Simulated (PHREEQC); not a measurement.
Part of a PHREEQC output (ion-association model, phreeqc.dat) (species under 1e-09 mol/kgw left out):

```
Initial solution 1.

-----------------------------Solution composition------------------------------

	Elements           Molality       Moles

	Li                1.220e-02   1.220e-02
	Si                8.000e-08   8.000e-08

----------------------------Description of solution----------------------------

                                       pH  =  12.031      Charge balance
                                       pe  =   4.000
    Specific Conductance (µS/cm,  25°C)  = 2671
                        Density (g/cm³)  =   0.99740
                               Volume (L)  =   1.00290
                        Activity of water  =   1.000
                 Ionic strength (mol/kgw)  =   1.220e-02
                       Mass of water (kg)  =   1.000e+00
                 Total alkalinity (eq/kg)  =   1.220e-02
                       Temperature (°C)  =  25.00
                  Electrical balance (eq)  =   1.735e-18
 Percent error, 100*(Cat-|An|)/(Cat+|An|)  =   0.00
                               Iterations  =  10
                                  Total H  = 1.110246e+02
                                  Total O  = 5.551842e+01

----------------------------Distribution of species----------------------------

                                               Log       Log       Log    mole V
   Species          Molality    Activity  Molality  Activity     Gamma  cm³/mol

   OH-             1.220e-02   1.087e-02    -1.914    -1.964    -0.050     -4.02
   H2O             5.551e+01   9.996e-01     1.744    -0.000     0.000     18.07
Li            1.220e-02
   Li+             1.220e-02   1.097e-02    -1.914    -1.960    -0.046     -1.34
Si            8.000e-08
   H3SiO4-         7.231e-08   6.457e-08    -7.141    -7.190    -0.049     28.05
   H2SiO4-2        7.284e-09   4.720e-09    -8.138    -8.326    -0.188     (0)

------------------------------Saturation indices-------------------------------

  Phase               SI** log IAP   log K(298 K,   1 atm)

  Chalcedony       -5.84     -9.39   -3.55  SiO2
  H2(g)           -32.11    -35.21   -3.10  H2
  H2O(g)           -1.50     -0.00    1.50  H2O
  O2(g)           -19.06    -21.96   -2.89  O2
  Quartz           -5.41     -9.39   -3.98  SiO2
  SiO2(a)          -6.68     -9.39   -2.71  SiO2

**For a gas, SI = log10(fugacity). Fugacity = pressure * phi / 1 atm.
  For ideal gases, phi = 1.
```

Problem. What share of the Si does its main species hold, and what mean charge does dissolved Si carry?

Solution. H3SiO4- holds 90 % of the Si; over all its species the charge per Si is -1.09.

No solid was allowed to form. Rows of some solids may be left out of the saturation table. The pe isn't typed and stays at its default of 4, so the indices of metals, sulfur and redox gases mean little.
